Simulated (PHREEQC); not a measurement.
A solution holds 0.025 mol NaH2PO4, 0.17 mol NaF and 0.00044 mol NaCl per kg of water, at 25 °C. It is in equilibrium with CO2 at log p = -3.4 (atm). Otherwise closed; pH follows from the charge balance.

Model: ion-association model, phreeqc.dat, run in PHREEQC.

Each row changes one thing in this solution. No solid was allowed to form.

```
case                                    pH  ionic strength (mol/kgw)  Na+ (mol/kgw)  F- (mol/kgw)  NaF (mol/kgw)  HF (mol/kgw)
------------------------------------  ----  ------------------------  -------------  ------------  -------------  ------------
as made                               5.41                     0.188          0.186         0.160        0.00879      0.000639
NaH2PO4 left out                      6.76                     0.162          0.162         0.162        0.00800             …
NaCl from 0.00044 to 0.00022 mol/kgw  5.41                     0.187          0.186         0.160        0.00878      0.000639
NaCl left out                         5.41                     0.187          0.186         0.160              …      0.000639
diluted 100-fold with water           5.58                   0.00196        0.00195       0.00169              …             …
```

Q: Complete the blanks.

A: 
- NaH2PO4 left out, HF (mol/kgw): 2.95e-5
- NaCl left out, NaF (mol/kgw): 0.00877
- diluted 100-fold with water, NaF (mol/kgw): 1.72e-6
- diluted 100-fold with water, HF (mol/kgw): 6.29e-6

Complexes and solids missing from the database can't appear.
